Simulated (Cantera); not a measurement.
Reactions in the system N-O-V

Source: NASA polynomial tables (part measured, part estimated), evaluated in Cantera. Values are per mole of reaction as written; species without (g) are pure solids or liquids, kept so even where they would boil at 1 bar. VN, VO: taken at fixed stoichiometry.

N2O(g) + 3 VO = 3 V + 2 NO2(g)

```tsv
T (K)	ΔH° (kJ)	ΔS° (J/K)	ΔG° (kJ)	log10 K	condensed phases
1625	1229.7	167.7	957.2	-30.77	VO(s), V(s)
1675	1227.3	166.2	948.8	-29.59	VO(s), V(s)
1725	1224.8	164.8	940.6	-28.48	VO(s), V(s)
1775	1222.4	163.4	932.4	-27.44	VO(s), V(s)
1825	1219.9	162.0	924.2	-26.45	VO(s), V(s)
1875	1217.4	160.7	916.2	-25.52	VO(s), V(s)
1925	1214.9	159.4	908.2	-24.64	VO(s), V(s)
1975	1212.5	158.1	900.2	-23.81	VO(s), V(s)
2025	1210.0	156.9	892.3	-23.02	VO(s), V(s)
2075	1044.9	76.8	885.5	-22.29	VO(l), V(s)
```

N(g) + 2 V2O3 = 3 VO2(g) + VN

```tsv
T (K)	ΔH° (kJ)	ΔS° (J/K)	ΔG° (kJ)	log10 K
1625	944.8	356.3	365.9	-11.76
1675	939.6	353.1	348.1	-10.86
1725	934.2	350.0	330.6	-10.01
1775	928.8	346.8	313.1	-9.22
1825	923.2	343.7	295.9	-8.47
1875	917.4	340.6	278.8	-7.77
1925	911.6	337.5	261.8	-7.10
1975	905.6	334.4	245.0	-6.48
2025	899.4	331.4	228.4	-5.89
2075	893.1	328.3	211.9	-5.33
```
